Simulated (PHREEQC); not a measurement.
0.3 g of hydrous ferric oxide (600 m²/g; 0.2 weak and 0.005 strong sites per Fe, Dzombak-Morel constants, diffuse double layer) in 1 kg of water with 0.1 mol/kgw of an inert sodium salt and 0.00016 mol Ag2SO4, 1.2e-06 mol CuSO4 and 9.2e-07 mol NiCl2, at 25 °C; the pH is set by adding NaOH or the inert anion's acid. Oxygen alone is held at its pressure in air (log pO2 = -0.68). No CO2 enters from the air. No solid was allowed to form.

The series has 17 steps of pH, from 4 to 10.

All values are PHREEQC results (ion-association model, wateq4f.dat), not measurements.

### Question
Near which pH is half of the S sorbed, and on which side is more sorbed?

### Answer
Near pH 5.6, with more sorbed at lower pH.

### Question
Near which pH is half of the Ag sorbed, and on which side is more sorbed?

### Answer
Near pH 8.8, with more sorbed at higher pH.

### Question
Near which pH is half of the Cu sorbed, and on which side is more sorbed?

### Answer
Near pH 4.8, with more sorbed at higher pH.

Along this series the solution becomes supersaturated in solids that the run did not let form, among them Cerargyrite. Complexes and solids missing from the database can't appear. The database's constant for dissolved Cu(OH)2 is higher than later reviews accept.
